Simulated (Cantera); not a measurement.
**Gas activation for diamond growth**

An isothermal, constant-pressure homogeneous reactor starts with 0.209 % CH4, 99.3 % H2, 0.258 % O2, 0.218 % N2, equivalence ratio 190, at 2398 K and 20.0 Torr.

Computed with Cantera and GRI-Mech 3.0 (53 species, 325 reactions). Radical loss at walls, strong at low pressure, is not modelled.

```json
[
 {"t (s)": "0.000100", "x CH4": "0.00206", "x H2": "0.993", "x O2": "0.00253", "x H2O2": "1.68e-7", "x CH2CO": "<1e-12", "x CO": "9.34e-9", "x HO2": "5.24e-6"},
 {"t (s)": "0.000376", "x CH4": "0.00199", "x H2": "0.990", "x O2": "0.00203", "x H2O2": "9.63e-8", "x CH2CO": "5.95e-11", "x CO": "7.03e-7", "x HO2": "2.94e-6"},
 {"t (s)": "0.00141", "x CH4": "0.00175", "x H2": "0.982", "x O2": "5.31e-5", "x H2O2": "1.30e-9", "x CH2CO": "6.07e-10", "x CO": "8.04e-6", "x HO2": "3.70e-8"},
 {"t (s)": "0.00532", "x CH4": "0.00129", "x H2": "0.973", "x O2": "4.32e-10", "x H2O2": "<1e-12", "x CH2CO": "7.11e-9", "x CO": "3.20e-5", "x HO2": "<1e-12"},
 {"t (s)": "0.0200", "x CH4": "0.000289", "x H2": "0.959", "x O2": "1.37e-9", "x H2O2": "<1e-12", "x CH2CO": "3.54e-8", "x CO": "0.000247", "x HO2": "1.08e-12"},
 {"t (s)": "0.0752", "x CH4": "4.97e-5", "x H2": "0.943", "x O2": "2.32e-9", "x H2O2": "<1e-12", "x CH2CO": "2.21e-8", "x CO": "0.00101", "x HO2": "1.24e-12"},
 {"t (s)": "0.283", "x CH4": "7.68e-7", "x H2": "0.916", "x O2": "3.32e-9", "x H2O2": "<1e-12", "x CH2CO": "2.17e-10", "x CO": "0.00199", "x HO2": "1.15e-12"},
 {"t (s)": "1.06", "x CH4": "2.37e-12", "x H2": "0.901", "x O2": "4.85e-9", "x H2O2": "<1e-12", "x CH2CO": "<1e-12", "x CO": "0.00199", "x HO2": "1.39e-12"},
 {"t (s)": "4.00", "x CH4": "1.85e-12", "x H2": "0.901", "x O2": "4.88e-9", "x H2O2": "<1e-12", "x CH2CO": "<1e-12", "x CO": "0.00199", "x HO2": "1.40e-12"}
]
```
x: mole fraction; the columns are a selection and need not sum to one.

Equilibrium at this temperature and pressure: CH4 2.00e-12, H2 0.901, O2 4.88e-9, H2O2 <1e-12, CH2CO <1e-12, CO 0.00199, HO2 1.40e-12 (gas phase only).
